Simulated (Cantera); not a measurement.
A closed system holds: 1 mol Fe, 0.82 mol H2S, 1 mol H2, a varied amount of SO2, equilibrated at 1.00 mbar.

Method: chemical equilibrium by Gibbs-energy minimisation in Cantera with the NASA 1993 tables (ideal gas, pure condensed phases). Candidate condensed phases: Fe, FeO, Fe(OH)2, Fe(OH)3, FeS, FeSO4, FeS2, Fe2O3, Fe2(SO4)3, Fe3O4, H2O, H2SO4, S; 22 gas species. Mutual solubility and eutectic melting of coexisting phases are not modelled. The tables' stoichiometric FeO is somewhat more stable than real wüstite, so its field is too wide. FeO, FeS: taken at fixed stoichiometry. Kinetics and transport are ignored.

Problem. What condenses at these points (T in °C, n(SO2) in mol): (902, 0.35); (677, 0.73); (727, 0.16); (852, 0.13); (652, 0.13); (877, 0.44); (952, 0.16)?

Solution. 
```tsv
T (°C)	n(SO2) in mol	condensed phases	Fe condensed (%)
902	0.35	FeS	100.0
677	0.73	FeS	100.0
727	0.16	FeO + FeS	100.0
852	0.13	Fe + FeS	100.0
652	0.13	Fe + FeO + FeS	100.0
877	0.44	FeS	100.0
952	0.16	Fe + FeS	100.0
```
